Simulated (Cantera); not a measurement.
Adiabatic ignition

An adiabatic, constant-volume homogeneous reactor starts with 6.28 % C₃H₈, 19.6 % O₂, 74.1 % N₂, at 1175 K and 293 Torr.

Detailed kinetics in Cantera: GRI-Mech 3.0 (53 species, 325 reactions). GRI-Mech 3.0 was tuned for natural gas; its chemistry of propane as a main component is partial and can be far from experiment.

| t (s) | T (K) | P (bar) | x C₃H₈ | x O₂ | x H₂O₂ | x CH₂O | x H₂O | x NO₂ | x NO |
|---|---|---|---|---|---|---|---|---|---|
| 7.00e-6 | 1175 | 0.390 | 0.0628 | 0.196 | 7.00e-10 | 1.20e-9 | 1.03e-8 | <1e-12 | <1e-12 |
| 1.62e-5 | 1175 | 0.390 | 0.0628 | 0.196 | 6.48e-9 | 8.06e-9 | 5.38e-8 | <1e-12 | <1e-12 |
| 3.74e-5 | 1175 | 0.390 | 0.0628 | 0.196 | 4.95e-8 | 6.72e-8 | 2.25e-7 | <1e-12 | <1e-12 |
| 8.64e-5 | 1175 | 0.390 | 0.0628 | 0.196 | 3.11e-7 | 6.61e-7 | 1.15e-6 | <1e-12 | <1e-12 |
| 0.000200 | 1175 | 0.390 | 0.0628 | 0.196 | 1.58e-6 | 6.65e-6 | 8.71e-6 | <1e-12 | <1e-12 |
| 0.000461 | 1175 | 0.390 | 0.0626 | 0.196 | 4.69e-6 | 4.60e-5 | 5.68e-5 | <1e-12 | <1e-12 |
| 0.00107 | 1175 | 0.390 | 0.0622 | 0.196 | 6.88e-6 | 0.000152 | 0.000193 | <1e-12 | <1e-12 |
| 0.00246 | 1175 | 0.391 | 0.0611 | 0.195 | 8.97e-6 | 0.000402 | 0.000540 | <1e-12 | <1e-12 |
| 0.00569 | 1177 | 0.392 | 0.0584 | 0.194 | 1.37e-5 | 0.00104 | 0.00158 | <1e-12 | <1e-12 |
| 0.0131 | 1202 | 0.406 | 0.0457 | 0.185 | 5.33e-5 | 0.00371 | 0.00804 | <1e-12 | <1e-12 |
| 0.0304 | 2765 | 1.10 | <1e-12 | 0.000987 | 4.82e-8 | 3.99e-9 | 0.124 | 1.06e-7 | 0.00213 |
| 0.0702 | 2765 | 1.10 | <1e-12 | 0.000987 | 4.82e-8 | 3.99e-9 | 0.124 | 1.06e-7 | 0.00213 |
| 0.162 | 2765 | 1.10 | <1e-12 | 0.000987 | 4.82e-8 | 3.99e-9 | 0.124 | 1.06e-7 | 0.00213 |
| 0.375 | 2765 | 1.10 | <1e-12 | 0.000987 | 4.82e-8 | 3.99e-9 | 0.124 | 1.06e-7 | 0.00213 |
| 0.866 | 2765 | 1.10 | <1e-12 | 0.000987 | 4.82e-8 | 3.99e-9 | 0.124 | 1.06e-7 | 0.00213 |
| 2.00 | 2765 | 1.10 | <1e-12 | 0.000987 | 4.82e-8 | 3.99e-9 | 0.124 | 1.06e-7 | 0.00213 |
x: mole fraction; the columns are a selection and need not sum to one.

```yaml
time_of_steepest_temperature_rise: 15.1 ms
temperature at 2.00 s: 2765 K
equilibrium_temperature: 2765 K
x(C₃H₈) at 2.00 s: <1e-12 (gas-phase equilibrium <1e-12)
x(O₂) at 2.00 s: 0.000987 (gas-phase equilibrium 0.000987)
x(H₂O₂) at 2.00 s: 4.82e-8 (gas-phase equilibrium 4.82e-8)
```
